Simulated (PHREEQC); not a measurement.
PHREEQC input (ion-association model, phreeqc.dat):

```
SOLUTION 1
  temp 38
  units mmol/kgw
  pH 7 charge
  C(4) 12
  Na 12.46
  B 0.92
END
```

Output (species under 1e-12 mol/kgw left out):

```
Initial solution 1.

-----------------------------Solution composition------------------------------

	Elements           Molality       Moles

	B                 9.200e-04   9.200e-04
	C(4)              1.200e-02   1.200e-02
	Na                1.246e-02   1.246e-02

----------------------------Description of solution----------------------------

                                       pH  =   8.461      Charge balance
                                       pe  =   4.000
    Specific Conductance (µS/cm,  38°C)  = 1412
                        Density (g/cm³)  =   0.99372
                               Volume (L)  =   1.00740
                        Activity of water  =   1.000
                 Ionic strength (mol/kgw)  =   1.260e-02
                       Mass of water (kg)  =   1.000e+00
                 Total alkalinity (eq/kg)  =   1.246e-02
                       Total CO2 (mol/kg)  =   1.200e-02
                       Temperature (°C)  =  38.00
                  Electrical balance (eq)  =   1.380e-11
 Percent error, 100*(Cat-|An|)/(Cat+|An|)  =   0.00
                               Iterations  =   7
                                  Total H  = 1.110266e+02
                                  Total O  = 5.554491e+01

----------------------------Distribution of species----------------------------

                                               Log       Log       Log    mole V
   Species          Molality    Activity  Molality  Activity     Gamma  cm³/mol

   OH-             8.348e-06   7.408e-06    -5.078    -5.130    -0.052     -3.71
   H+              3.828e-09   3.460e-09    -8.417    -8.461    -0.044      0.00
   H2O             5.551e+01   9.996e-01     1.744    -0.000     0.000     18.14
B             9.200e-04
   H3BO3           7.447e-04   7.469e-04    -3.128    -3.127     0.001     40.07
   H2BO3-          1.753e-04   1.559e-04    -3.756    -3.807    -0.051     (0)
C(4)          1.200e-02
   HCO3-           1.152e-02   1.030e-02    -1.938    -1.987    -0.049     25.50
   CO3-2           2.727e-04   1.739e-04    -3.564    -3.760    -0.195     -4.52
   NaCO3-          7.496e-05   6.670e-05    -4.125    -4.176    -0.051     -0.08
   CO2             7.122e-05   7.142e-05    -4.147    -4.146     0.001     35.06
   NaHCO3          5.913e-05   5.930e-05    -4.228    -4.227     0.001      1.80
   (CO2)2          1.390e-10   1.395e-10    -9.857    -9.856     0.001     70.13
Na            1.246e-02
   Na+             1.233e-02   1.099e-02    -1.909    -1.959    -0.050     -0.79
   NaCO3-          7.496e-05   6.670e-05    -4.125    -4.176    -0.051     -0.08
   NaHCO3          5.913e-05   5.930e-05    -4.228    -4.227     0.001      1.80

------------------------------Saturation indices-------------------------------

  Phase               SI** log IAP   log K(311 K,   1 atm)

  CO2(g)           -2.54     -4.15   -1.61  CO2
  H2(g)           -25.00    -28.13   -3.13  H2
  H2O(g)           -1.18     -0.00    1.18  H2O
  O2(g)           -29.13    -32.11   -2.97  O2

**For a gas, SI = log10(fugacity). Fugacity = pressure * phi / 1 atm.
  For ideal gases, phi = 1.
```

Precipitation was switched off in this run. Away from 25 °C the constants follow the database's enthalpies or fits; those with neither stay at their 25 °C values. Rows of some solids may be left out of the saturation table. The pe isn't typed and stays at its default of 4, so the indices of metals, sulfur and redox gases mean little. Solids whose constants lack an enthalpy keep their 25 °C log K in the table.
